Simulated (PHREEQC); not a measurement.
Part of a PHREEQC output (ion-association model, phreeqc.dat) (species under 1e-09 mol/kgw left out):

```
Initial solution 1.

-----------------------------Solution composition------------------------------

	Elements           Molality       Moles

	C(4)              1.200e-02   1.200e-02
	Cl                1.260e-02   1.260e-02
	N(-3)             1.260e-02   1.260e-02
	Na                2.400e-02   2.400e-02

----------------------------Description of solution----------------------------

                                       pH  =   8.911      Charge balance
                                       pe  =   4.000
    Specific Conductance (µS/cm,  61°C)  = 5019
                        Density (g/cm³)  =   0.98384
                               Volume (L)  =   1.01841
                        Activity of water  =   0.999
                 Ionic strength (mol/kgw)  =   2.648e-02
                       Mass of water (kg)  =   1.000e+00
                 Total alkalinity (eq/kg)  =   2.400e-02
                       Total CO2 (mol/kg)  =   1.200e-02
                       Temperature (°C)  =  61.00
                  Electrical balance (eq)  =   3.194e-17
 Percent error, 100*(Cat-|An|)/(Cat+|An|)  =   0.00
                               Iterations  =   8
                                  Total H  = 1.110630e+02
                                  Total O  = 5.554230e+01

----------------------------Distribution of species----------------------------

                                               Log       Log       Log    mole V
   Species          Molality    Activity  Molality  Activity     Gamma  cm³/mol

   OH-             9.858e-05   8.299e-05    -4.006    -4.081    -0.075     -3.77
   H+              1.407e-09   1.226e-09    -8.852    -8.911    -0.060      0.00
   H2O             5.551e+01   9.990e-01     1.744    -0.000     0.000     18.33
C(4)          1.200e-02
   HCO3-           9.894e-03   8.445e-03    -2.005    -2.073    -0.069     25.99
   NaCO3-          1.073e-03   9.084e-04    -2.970    -3.042    -0.072      0.19
   CO3-2           9.366e-04   4.971e-04    -3.028    -3.304    -0.275     -5.62
   NaHCO3          7.642e-05   7.689e-05    -4.117    -4.114     0.003      1.80
   CO2             2.016e-05   2.028e-05    -4.695    -4.693     0.003     36.25
Cl            1.260e-02
   Cl-             1.260e-02   1.063e-02    -1.900    -1.974    -0.074     18.20
N(-3)         1.260e-02
   NH3             9.912e-03   9.973e-03    -2.004    -2.001     0.003     24.79
   NH4+            2.688e-03   2.244e-03    -2.571    -2.649    -0.078     18.37
Na            2.400e-02
   Na+             2.285e-02   1.942e-02    -1.641    -1.712    -0.071     -0.08
   NaCO3-          1.073e-03   9.084e-04    -2.970    -3.042    -0.072      0.19
   NaHCO3          7.642e-05   7.689e-05    -4.117    -4.114     0.003      1.80

------------------------------Saturation indices-------------------------------

  Phase               SI** log IAP   log K(334 K,   1 atm)

  CO2(g)           -2.90     -4.69   -1.79  CO2
  H2(g)           -25.97    -29.11   -3.14  H2
  H2O(g)           -0.69     -0.00    0.69  H2O
  Halite           -5.28     -3.69    1.60  NaCl
  NH3(g)           -3.14     -2.00    1.14  NH3
  O2(g)           -20.72    -23.79   -3.07  O2

**For a gas, SI = log10(fugacity). Fugacity = pressure * phi / 1 atm.
  For ideal gases, phi = 1.
```

Problem. What share of the Na does its main species hold, and what mean charge does dissolved Na carry?

Solution. Na+ holds 95 % of the Na; over all its species the charge per Na is 0.91.

No solid was allowed to form. Species that the database lacks are ignored. Carbamate, which ammonia and carbonate form, is missing from the database. Constants without temperature data keep their 25 °C values here. Rows of some solids may be left out of the saturation table. The pe isn't typed and stays at its default of 4, so the indices of metals, sulfur and redox gases mean little. Solids whose constants lack an enthalpy keep their 25 °C log K in the table.
